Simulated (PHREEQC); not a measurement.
Predominance of Mn at 25 °C: total Mn 0.003 mol/kgw, S(6) 0.00041, in an inert sodium salt; pH is set by adding NaOH or an inert acid, and the ionic strength runs from 0.018 to 0.15 mol/kgw over the map. No CO2 enters from the air. The second axis is pe, inside the stability field of water, with full redox equilibrium; S(-2) is shut off. Solids allowed: Pyrochroite, Pyrolusite, Manganite, Hausmannite, Bixbyite. Others were left out.  Each point names the form that holds most of the Mn.

Equilibrium calculation in PHREEQC: ion-association model, wateq4f.dat.

Task: Which form predominates at each of these points? (1) pH 2, pe 8 (Eh 0.47 V); (2) pH 13, pe 6.5 (Eh 0.38 V); (3) pH 13, pe -1 (Eh -0.06 V); (4) pH 11, pe -8.5 (Eh -0.50 V); (5) pH 13, pe -10 (Eh -0.59 V); (6) pH 6, pe 12.5 (Eh 0.74 V).

Result: (1) Mn+2; (2) Pyrolusite (solid); (3) Hausmannite (solid); (4) Pyrochroite (solid); (5) Pyrochroite (solid); (6) Pyrolusite (solid).

Phases and species missing from the database can't appear, and slow reactions may keep a real system off this map.
